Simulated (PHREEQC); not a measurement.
Part of a PHREEQC output (ion-association model, wateq4f.dat) (species under 1e-09 mol/kgw left out):

```
Initial solution 1.

-----------------------------Solution composition------------------------------

	Elements           Molality       Moles

	Cd                9.300e-04   9.300e-04
	Cl                5.386e-02   5.386e-02
	Li                4.820e-02   4.820e-02
	N(5)              9.200e-03   9.200e-03

----------------------------Description of solution----------------------------

                                       pH  =   1.969      Charge balance
                                       pe  =   4.000
                        Activity of water  =   0.998
                 Ionic strength (mol/kgw)  =   6.254e-02
                       Mass of water (kg)  =   1.000e+00
                 Total alkalinity (eq/kg)  =  -1.300e-02
                       Temperature (°C)  =  90.00
                  Electrical balance (eq)  =   2.015e-11
 Percent error, 100*(Cat-|An|)/(Cat+|An|)  =   0.00
                               Iterations  =   9
                                  Total H  = 1.110254e+02
                                  Total O  = 5.553382e+01

----------------------------Distribution of species----------------------------

                                               Log       Log       Log    mole V
   Species          Molality    Activity  Molality  Activity     Gamma  cm³/mol

   H+              1.300e-02   1.074e-02    -1.886    -1.969    -0.083      0.00
   H2O             5.551e+01   9.979e-01     1.744    -0.001     0.000     18.66
Cd            9.300e-04
   CdCl+           5.748e-04   4.502e-04    -3.240    -3.347    -0.106     (0)
   Cd+2            2.554e-04   9.615e-05    -3.593    -4.017    -0.424     (0)
   CdCl2           9.238e-05   9.372e-05    -4.034    -4.028     0.006     (0)
   CdCl3-          6.918e-06   5.419e-06    -5.160    -5.266    -0.106     (0)
   CdNO3+          4.508e-07   3.531e-07    -6.346    -6.452    -0.106     (0)
Cl            5.386e-02
   Cl-             5.308e-02   4.103e-02    -1.275    -1.387    -0.112     (0)
   CdCl+           5.748e-04   4.502e-04    -3.240    -3.347    -0.106     (0)
   CdCl2           9.238e-05   9.372e-05    -4.034    -4.028     0.006     (0)
   CdCl3-          6.918e-06   5.419e-06    -5.160    -5.266    -0.106     (0)
Li            4.820e-02
   Li+             4.820e-02   3.856e-02    -1.317    -1.414    -0.097     (0)
N(5)          9.200e-03
   NO3-            9.200e-03   7.034e-03    -2.036    -2.153    -0.117     (0)
   CdNO3+          4.508e-07   3.531e-07    -6.346    -6.452    -0.106     (0)

------------------------------Saturation indices-------------------------------

  Phase               SI** log IAP   log K(363 K,   1 atm)

  Cd(gamma)       -23.23    -12.02   11.21  Cd
  Cd(OH)2         -13.73     -0.08   13.65  Cd(OH)2
  Cd(OH)2(a)      -11.09     -0.08   11.01  Cd(OH)2
  CdCl2            -5.52     -6.79   -1.27  CdCl2
  CdCl2:2.5H2O     -5.08     -6.79   -1.72  CdCl2:2.5H2O
  CdCl2:H2O        -4.84     -6.79   -1.95  CdCl2:H2O
  CdMetal         -23.15    -12.02   11.13  Cd
  CdOHCl           -5.98     -3.44    2.55  CdOHCl
  H2(g)           -11.94    -15.32   -3.38  H2
  H2O(g)           -0.13     -0.00    0.13  H2O
  Monteponite     -10.60     -0.08   10.52  CdO
  O2(g)           -41.41    -44.52   -3.11  O2

**For a gas, SI = log10(fugacity). Fugacity = pressure * phi / 1 atm.
  For ideal gases, phi = 1.
```

Task: What share of the Cl does its main species hold, and what mean charge does dissolved Cl carry?

Result: Cl- holds 99 % of the Cl; over all its species the charge per Cl is -0.97.

This is a speciation only: nothing precipitates in the calculation. Complexes and solids missing from the database can't appear. Away from 25 °C the constants follow the database's enthalpies or fits; those with neither stay at their 25 °C values. Rows of some solids may be left out of the saturation table. The pe isn't typed and stays at its default of 4, so the indices of metals, sulfur and redox gases mean little. Solids whose constants lack an enthalpy keep their 25 °C log K in the table.
